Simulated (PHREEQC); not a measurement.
Part of a PHREEQC output (ion-association model, wateq4f.dat) (species under 1e-09 mol/kgw left out):

```
Initial solution 1.

-----------------------------Solution composition------------------------------

	Elements           Molality       Moles

	N(-3)             1.100e-04   1.100e-04
	P                 1.000e-04   1.000e-04

----------------------------Description of solution----------------------------

                                       pH  =   6.257      Charge balance
                                       pe  =   4.000
                        Activity of water  =   1.000
                 Ionic strength (mol/kgw)  =   1.209e-04
                       Mass of water (kg)  =   1.000e+00
                 Total alkalinity (eq/kg)  =   1.000e-05
                       Temperature (°C)  =  25.00
                  Electrical balance (eq)  =  -3.486e-15
 Percent error, 100*(Cat-|An|)/(Cat+|An|)  =  -0.00
                               Iterations  =   5
                                  Total H  = 1.110131e+02
                                  Total O  = 5.550662e+01

----------------------------Distribution of species----------------------------

                                               Log       Log       Log    mole V
   Species          Molality    Activity  Molality  Activity     Gamma  cm³/mol

   H+              5.603e-07   5.534e-07    -6.252    -6.257    -0.005      0.00
   OH-             1.832e-08   1.809e-08    -7.737    -7.743    -0.006     (0)
   H2O             5.551e+01   1.000e+00     1.744    -0.000     0.000     18.07
N(-3)         1.100e-04
   NH4+            1.099e-04   1.085e-04    -3.959    -3.965    -0.006     (0)
   NH3             1.117e-07   1.117e-07    -6.952    -6.952     0.000     (0)
P             1.000e-04
   H2PO4-          8.956e-05   8.843e-05    -4.048    -4.053    -0.006     (0)
   HPO4-2          1.044e-05   9.921e-06    -4.981    -5.003    -0.022     (0)
   H3PO4           7.205e-09   7.205e-09    -8.142    -8.142     0.000     (0)

------------------------------Saturation indices-------------------------------

  Phase               SI** log IAP   log K(298 K,   1 atm)

  H2(g)           -20.51    -23.66   -3.15  H2
  H2O(g)           -1.51     -0.00    1.51  H2O
  NH3(g)           -8.72     -6.95    1.77  NH3
  O2(g)           -42.16    -45.05   -2.89  O2

**For a gas, SI = log10(fugacity). Fugacity = pressure * phi / 1 atm.
  For ideal gases, phi = 1.
```

What share of the P does its main species hold, and what mean charge does dissolved P carry?

H2PO4- holds 90 % of the P; over all its species the charge per P is -1.10.

Precipitation was switched off in this run. H3PO4, which wateq4f.dat lacks, is added to it with the constant of phreeqc.dat. Rows of some solids may be left out of the saturation table. The pe isn't typed and stays at its default of 4, so the indices of metals, sulfur and redox gases mean little.
